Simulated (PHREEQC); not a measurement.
0.053 mol of Pyrite (FeS2) reacts with 1 kg of water at 25 °C by the database's rate law, with log area 1.6 (m² per mol), exponents 0.67, 0.5 (O2) and -0.11 (H+). O2 is buffered at 0.21 atm. No CO2 enters from the air. Precipitation was switched off in this run.

The numbers come from PHREEQC with the ion-association model, phreeqc.dat.

```json
[
 {"time (s)": "10000", "pH": "4.64", "dissolved Fe (mol/kgw)": "7.89e-6", "dissolved S (mol/kgw)": "1.58e-5"},
 {"time (s)": "15800", "pH": "?", "dissolved Fe (mol/kgw)": "1.20e-5", "dissolved S (mol/kgw)": "2.39e-5"},
 {"time (s)": "25100", "pH": "4.29", "dissolved Fe (mol/kgw)": "1.82e-5", "dissolved S (mol/kgw)": "3.65e-5"},
 {"time (s)": "39800", "pH": "?", "dissolved Fe (mol/kgw)": "2.77e-5", "dissolved S (mol/kgw)": "5.54e-5"},
 {"time (s)": "63100", "pH": "3.95", "dissolved Fe (mol/kgw)": "4.21e-5", "dissolved S (mol/kgw)": "8.42e-5"},
 {"time (s)": "100000", "pH": "3.79", "dissolved Fe (mol/kgw)": "6.39e-5", "dissolved S (mol/kgw)": "0.000128"},
 {"time (s)": "158000", "pH": "?", "dissolved Fe (mol/kgw)": "9.69e-5", "dissolved S (mol/kgw)": "0.000194"},
 {"time (s)": "251000", "pH": "3.48", "dissolved Fe (mol/kgw)": "0.000148", "dissolved S (mol/kgw)": "0.000295"},
 {"time (s)": "398000", "pH": "3.34", "dissolved Fe (mol/kgw)": "0.000225", "dissolved S (mol/kgw)": "0.000450"},
 {"time (s)": "631000", "pH": "3.21", "dissolved Fe (mol/kgw)": "0.000343", "dissolved S (mol/kgw)": "0.000686"},
 {"time (s)": "1000000", "pH": "3.09", "dissolved Fe (mol/kgw)": "0.000523", "dissolved S (mol/kgw)": "0.00105"},
 {"time (s)": "1580000", "pH": "2.97", "dissolved Fe (mol/kgw)": "0.000797", "dissolved S (mol/kgw)": "0.00159"},
 {"time (s)": "2510000", "pH": "2.85", "dissolved Fe (mol/kgw)": "0.00122", "dissolved S (mol/kgw)": "0.00244"},
 {"time (s)": "3980000", "pH": "?", "dissolved Fe (mol/kgw)": "0.00187", "dissolved S (mol/kgw)": "0.00373"},
 {"time (s)": "6310000", "pH": "?", "dissolved Fe (mol/kgw)": "0.00284", "dissolved S (mol/kgw)": "0.00569"},
 {"time (s)": "1.00e7", "pH": "2.47", "dissolved Fe (mol/kgw)": "0.00432", "dissolved S (mol/kgw)": "0.00863"}
]
```

Question: Complete the blanks.

Answer: 
- 15800, pH: 4.46
- 39800, pH: 4.12
- 158000, pH: 3.63
- 3980000, pH: 2.73
- 6310000, pH: 2.60

Along this series the solution becomes supersaturated in solids that the run did not let form, among them Goethite.
